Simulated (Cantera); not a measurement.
A closed system holds: 1 mol TiN, a varied amount of HCl, held at 1325 K and 22.0 Pa.

Equilibrium computed with Cantera from the NASA thermochemical tables; the gas is ideal and each condensed phase is pure. Candidate condensed phases: NH₄Cl, Ti, TiCl₂, TiCl₃, TiCl₄, TiN; 17 gas species. TiN: taken at fixed stoichiometry. Kinetics and transport are ignored.

Which condensed phases are stable at each of these points (n(HCl) (mol)): 1.3, 3.7, 6.1, 8.5, 11, 13, 16, 18, 21, 23?


```
n(HCl) (mol)  condensed phases  Ti condensed (%)
------------  ----------------  ----------------
1.3                     TiN(s)              82.8
3.7                     TiN(s)              51.2
6.1                     TiN(s)              19.5
8.5                   gas only               0.0
11                    gas only               0.0
13                    gas only               0.0
16                    gas only               0.0
18                    gas only               0.0
21                    gas only               0.0
23                    gas only               0.0
```

From 1.3 mol HCl to 6.1 mol HCl the condensed part is TiN(s). From 8.5 mol HCl to 23 mol HCl nothing is condensed.
